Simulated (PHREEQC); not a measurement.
Part of a PHREEQC output (ion-association model, wateq4f.dat) (species under 1e-09 mol/kgw left out):

```
Initial solution 1.

-----------------------------Solution composition------------------------------

	Elements           Molality       Moles

	Al                5.819e-06   5.819e-06
	Ca                4.217e-03   4.217e-03
	Cl                4.823e-03   4.823e-03
	Fe(3)             3.420e-04   3.420e-04
	K                 9.820e-04   9.820e-04
	Mg                1.802e-03   1.802e-03
	Na                2.384e-03   2.384e-03
	Ni                2.334e-06   2.334e-06
	S(6)              5.798e-03   5.798e-03
	Zn                2.019e-05   2.019e-05

----------------------------Description of solution----------------------------

                                       pH  =   3.810
                                       pe  =  12.700
                        Activity of water  =   1.000
                 Ionic strength (mol/kgw)  =   2.317e-02
                       Mass of water (kg)  =   1.000e+00
                 Total alkalinity (eq/kg)  =  -5.604e-04
                       Temperature (°C)  =  11.00
                  Electrical balance (eq)  =  -5.284e-05
 Percent error, 100*(Cat-|An|)/(Cat+|An|)  =  -0.19
                               Iterations  =   8
                                  Total H  = 1.110130e+02
                                  Total O  = 5.552974e+01

----------------------------Distribution of species----------------------------

                                               Log       Log       Log    mole V
   Species          Molality    Activity  Molality  Activity     Gamma  cm³/mol

   H+              1.748e-04   1.549e-04    -3.758    -3.810    -0.052      0.00
   H2O             5.551e+01   9.997e-01     1.744    -0.000     0.000     18.02
Al            5.819e-06
   AlSO4+          3.957e-06   3.430e-06    -5.403    -5.465    -0.062     (0)
   Al+3            1.544e-06   5.207e-07    -5.811    -6.283    -0.472     (0)
   Al(SO4)2-       2.946e-07   2.554e-07    -6.531    -6.593    -0.062     (0)
   AlOH+2          2.266e-08   1.306e-08    -7.645    -7.884    -0.239     (0)
Ca            4.217e-03
   Ca+2            3.369e-03   1.941e-03    -2.472    -2.712    -0.239     (0)
   CaSO4           8.467e-04   8.512e-04    -3.072    -3.070     0.002     (0)
   CaHSO4+         7.677e-07   6.650e-07    -6.115    -6.177    -0.062     (0)
Cl            4.823e-03
   Cl-             4.823e-03   4.159e-03    -2.317    -2.381    -0.064     (0)
   FeCl+2          5.594e-07   3.195e-07    -6.252    -6.496    -0.243     (0)
   ZnCl+           6.036e-08   5.217e-08    -7.219    -7.283    -0.063     (0)
   NiCl+           1.268e-08   1.098e-08    -7.897    -7.959    -0.062     (0)
   FeCl2+          1.092e-08   9.456e-09    -7.962    -8.024    -0.062     (0)
Fe(3)         3.420e-04
   FeOH+2          1.245e-04   7.113e-05    -3.905    -4.148    -0.243     (0)
   Fe(OH)2+        9.995e-05   8.708e-05    -4.000    -4.060    -0.060     (0)
   FeSO4+          9.308e-05   8.092e-05    -4.031    -4.092    -0.061     (0)
   Fe+3            1.202e-05   4.053e-06    -4.920    -5.392    -0.472     (0)
   Fe(SO4)2-       4.864e-06   4.213e-06    -5.313    -5.375    -0.062     (0)
   Fe2(OH)2+4      2.490e-06   2.499e-07    -5.604    -6.602    -0.999     (0)
   Fe3(OH)4+5      6.405e-07   1.763e-08    -6.193    -7.754    -1.560     (0)
   FeCl+2          5.594e-07   3.195e-07    -6.252    -6.496    -0.243     (0)
   FeHSO4+2        6.195e-08   3.487e-08    -7.208    -7.458    -0.250     (0)
   Fe(OH)3         3.797e-08   3.817e-08    -7.421    -7.418     0.002     (0)
   FeCl2+          1.092e-08   9.456e-09    -7.962    -8.024    -0.062     (0)
K             9.820e-04
   K+              9.689e-04   8.355e-04    -3.014    -3.078    -0.064     (0)
   KSO4-           1.314e-05   1.145e-05    -4.881    -4.941    -0.060     (0)
Mg            1.802e-03
   Mg+2            1.459e-03   8.515e-04    -2.836    -3.070    -0.234     (0)
   MgSO4           3.428e-04   3.446e-04    -3.465    -3.463     0.002     (0)
Na            2.384e-03
   Na+             2.357e-03   2.045e-03    -2.628    -2.689    -0.062     (0)
   NaSO4-          2.701e-05   2.354e-05    -4.568    -4.628    -0.060     (0)
Ni            2.334e-06
   Ni+2            1.868e-06   1.051e-06    -5.729    -5.978    -0.250     (0)
   NiSO4           4.528e-07   4.553e-07    -6.344    -6.342     0.002     (0)
   NiCl+           1.268e-08   1.098e-08    -7.897    -7.959    -0.062     (0)
S(6)          5.798e-03
   SO4-2           4.422e-03   2.521e-03    -2.354    -2.599    -0.244     (0)
   CaSO4           8.467e-04   8.512e-04    -3.072    -3.070     0.002     (0)
   MgSO4           3.428e-04   3.446e-04    -3.465    -3.463     0.002     (0)
   FeSO4+          9.308e-05   8.092e-05    -4.031    -4.092    -0.061     (0)
   HSO4-           3.286e-05   2.849e-05    -4.483    -4.545    -0.062     (0)
   NaSO4-          2.701e-05   2.354e-05    -4.568    -4.628    -0.060     (0)
   KSO4-           1.314e-05   1.145e-05    -4.881    -4.941    -0.060     (0)
   Fe(SO4)2-       4.864e-06   4.213e-06    -5.313    -5.375    -0.062     (0)
   ZnSO4           4.676e-06   4.701e-06    -5.330    -5.328     0.002     (0)
   AlSO4+          3.957e-06   3.430e-06    -5.403    -5.465    -0.062     (0)
   CaHSO4+         7.677e-07   6.650e-07    -6.115    -6.177    -0.062     (0)
   NiSO4           4.528e-07   4.553e-07    -6.344    -6.342     0.002     (0)
   Al(SO4)2-       2.946e-07   2.554e-07    -6.531    -6.593    -0.062     (0)
   Zn(SO4)2-2      1.916e-07   1.078e-07    -6.718    -6.967    -0.250     (0)
   FeHSO4+2        6.195e-08   3.487e-08    -7.208    -7.458    -0.250     (0)
Zn            2.019e-05
   Zn+2            1.526e-05   8.908e-06    -4.816    -5.050    -0.234     (0)
   ZnSO4           4.676e-06   4.701e-06    -5.330    -5.328     0.002     (0)
   Zn(SO4)2-2      1.916e-07   1.078e-07    -6.718    -6.967    -0.250     (0)
   ZnCl+           6.036e-08   5.217e-08    -7.219    -7.283    -0.063     (0)

------------------------------Saturation indices-------------------------------

  Phase               SI** log IAP   log K(284 K,   1 atm)

  Al(OH)3(a)       -6.61      5.15   11.76  Al(OH)3
  AlumK            -9.13    -14.56   -5.43  KAl(SO4)2:12H2O
  Alunite          -4.68     -4.27    0.41  KAl3(SO4)2(OH)6
  Basaluminite    -12.33     10.37   22.70  Al4(OH)10SO4
  Bianchite        -5.89     -7.65   -1.76  ZnSO4:6H2O
  Boehmite         -4.46      5.15    9.60  AlOOH
  Brucite         -13.27      4.55   17.82  Mg(OH)2
  Bunsenite       -11.67      1.64   13.31  NiO
  Diaspore         -2.62      5.15    7.77  AlOOH
  Epsomite         -3.43     -5.67   -2.24  MgSO4:7H2O
  Fe(OH)2.7Cl.3     7.22      4.18   -3.04  Fe(OH)2.7Cl0.3
  Fe(OH)3(a)        1.15      6.04    4.89  Fe(OH)3
  Gibbsite         -3.79      5.15    8.93  Al(OH)3
  Goethite          6.51      6.04   -0.48  FeOOH
  Goslarite        -5.57     -7.65   -2.08  ZnSO4:7H2O
  Gypsum           -0.72     -5.31   -4.59  CaSO4:2H2O
  H2(g)           -33.02    -36.11   -3.09  H2
  H2O(g)           -1.89     -0.00    1.89  H2O
  Halite           -6.62     -5.07    1.55  NaCl
  Hematite         14.97     12.08   -2.89  Fe2O3
  Jarosite(ss)      8.10     -1.73   -9.83  (K0.77Na0.03H0.2)Fe3(SO4)2(OH)6
  Jarosite-K        6.49     -1.59   -8.08  KFe3(SO4)2(OH)6
  Jarosite-Na       2.77     -1.20   -3.97  NaFe3(SO4)2(OH)6
  JarositeH         1.07     -2.32   -3.40  (H3O)Fe3(SO4)2(OH)6
  Jurbanite        -1.84     -5.07   -3.23  AlOHSO4
  Maghemite         5.69     12.08    6.39  Fe2O3
  Mirabilite       -6.18     -7.98   -1.80  Na2SO4:10H2O
  Morenosite       -6.11     -8.58   -2.47  NiSO4:7H2O
  Ni(OH)2          -8.06      1.64    9.70  Ni(OH)2
  Ni4(OH)6SO4     -35.65     -3.65   32.00  Ni4(OH)6SO4
  O2(g)           -22.13    -24.91   -2.78  O2
  Portlandite     -19.01      4.91   23.92  Ca(OH)2
  Retgersite       -6.50     -8.58   -2.08  NiSO4:6H2O
  Thenardite       -7.82     -7.98   -0.16  Na2SO4
  Zincite(c)       -9.36      2.57   11.93  ZnO
  Zincosite       -11.35     -7.65    3.70  ZnSO4
  Zn(OH)2-a        -9.88      2.57   12.45  Zn(OH)2
  Zn(OH)2-b        -9.18      2.57   11.75  Zn(OH)2
  Zn(OH)2-c        -9.63      2.57   12.20  Zn(OH)2
  Zn(OH)2-e        -8.93      2.57   11.50  Zn(OH)2
  Zn(OH)2-g        -9.14      2.57   11.71  Zn(OH)2
  Zn2(OH)2SO4     -12.58     -5.08    7.50  Zn2(OH)2SO4
  Zn2(OH)3Cl      -16.25     -1.05   15.20  Zn2(OH)3Cl
  Zn3O(SO4)2      -33.99    -12.73   21.26  ZnO:2ZnSO4
  Zn4(OH)6SO4     -28.34      0.06   28.40  Zn4(OH)6SO4
  Zn5(OH)8Cl2     -38.03      0.47   38.50  Zn5(OH)8Cl2
  ZnCl2           -17.47     -9.81    7.66  ZnCl2
  ZnMetal         -57.54    -30.45   27.09  Zn
  ZnO(a)           -8.74      2.57   11.31  ZnO
  ZnSO4:H2O        -7.46     -7.65   -0.19  ZnSO4:H2O

**For a gas, SI = log10(fugacity). Fugacity = pressure * phi / 1 atm.
  For ideal gases, phi = 1.
```

What share of the Mg does its main species hold, and what mean charge does dissolved Mg carry?

Mg+2 holds 81 % of the Mg; over all its species the charge per Mg is 1.62.

No solid was allowed to form. The solution is supersaturated, for example in Jarosite-K, Jarosite-Na, so a real one may precipitate; this is no full list. Complexes and solids missing from the database can't appear. Constants without temperature data keep their 25 °C values here. Rows of some solids may be left out of the saturation table. Solids whose constants lack an enthalpy keep their 25 °C log K in the table.
